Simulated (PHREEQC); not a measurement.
PHREEQC input (ion-association model, phreeqc.dat):

```
SOLUTION 1
  temp 25
  units mol/kgw
  pH 7 charge
  K 0.00971
  P 0.0095
END
```

Output (species under 1e-10 mol/kgw left out):

```
Initial solution 1.

-----------------------------Solution composition------------------------------

	Elements           Molality       Moles

	K                 9.710e-03   9.710e-03
	P                 9.500e-03   9.500e-03

----------------------------Description of solution----------------------------

                                       pH  =   5.442      Charge balance
                                       pe  =   4.000
    Specific Conductance (µS/cm,  25°C)  = 961
                        Density (g/cm³)  =   0.99794
                               Volume (L)  =   1.00336
                        Activity of water  =   1.000
                 Ionic strength (mol/kgw)  =   9.927e-03
                       Mass of water (kg)  =   1.000e+00
                 Total alkalinity (eq/kg)  =   2.100e-04
                       Temperature (°C)  =  25.00
                  Electrical balance (eq)  =  -1.416e-17
 Percent error, 100*(Cat-|An|)/(Cat+|An|)  =  -0.00
                               Iterations  =   9
                                  Total H  = 1.110312e+02
                                  Total O  = 5.554422e+01

----------------------------Distribution of species----------------------------

                                               Log       Log       Log    mole V
   Species          Molality    Activity  Molality  Activity     Gamma  cm³/mol

   H+              3.957e-06   3.615e-06    -5.403    -5.442    -0.039      0.00
   OH-             3.109e-09   2.799e-09    -8.507    -8.553    -0.046     -4.03
   H2O             5.551e+01   9.997e-01     1.744    -0.000     0.000     18.07
K             9.710e-03
   K+              9.707e-03   8.743e-03    -2.013    -2.058    -0.045      9.07
   KHPO4-          2.716e-06   2.459e-06    -5.566    -5.609    -0.043     38.19
P             9.500e-03
   H2PO4-          9.277e-03   8.399e-03    -2.033    -2.076    -0.043     33.28
   HPO4-2          2.157e-04   1.443e-04    -3.666    -3.841    -0.175      6.97
   H3PO4           4.460e-06   4.470e-06    -5.351    -5.350     0.001     47.41
   KHPO4-          2.716e-06   2.459e-06    -5.566    -5.609    -0.043     38.19

------------------------------Saturation indices-------------------------------

  Phase               SI** log IAP   log K(298 K,   1 atm)

  H2(g)           -18.93    -22.03   -3.10  H2
  H2O(g)           -1.50     -0.00    1.50  H2O
  O2(g)           -45.42    -48.31   -2.89  O2

**For a gas, SI = log10(fugacity). Fugacity = pressure * phi / 1 atm.
  For ideal gases, phi = 1.
```

This is a speciation only: nothing precipitates in the calculation. Species that the database lacks are ignored. Rows of some solids may be left out of the saturation table. The pe isn't typed and stays at its default of 4, so the indices of metals, sulfur and redox gases mean little.
